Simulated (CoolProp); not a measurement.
The fluid at 364.83 K and 0.166 MPa flows at 9 m/s in a round tube of 4.6 mm bore and 1.5 µm roughness, fully developed (64/Re and Nu = 3.66 if laminar; Colebrook and Gnielinski if turbulent). The same conditions are run with several fluids, on thermodynamics alone (safety and materials aside).

Computed with CoolProp (reference Helmholtz-energy equation of state of each fluid (CHF3 (R23): Penoncello 2003; R22: Kamei 1995; R152A: Outcalt 1996)).

| fluid | Reynolds number | Darcy friction factor | pressure drop (Pa/m) | heat-transfer coefficient (W/(m² K)) | mass flow (kg/h) |
|---|---|---|---|---|---|
| CHF3 (R23) | ___ | 0.0324 | 1100 | 112 | 2.08 |
| R22 | 11800 | 0.0301 | ___ | 125 | 2.58 |
| R152A | 11200 | 0.0305 | 988 | ___ | ___ |

### Question
Complete the blanks.

### Answer

- CHF3 (R23), Reynolds number: 8880
- R22, pressure drop (Pa/m): 1270
- R152A, heat-transfer coefficient (W/(m² K)): 155
- R152A, mass flow (kg/h): 1.98

Transport values come from each fluid's own correlations; those of R22, R152A are estimates that may be off by 10 % or more.
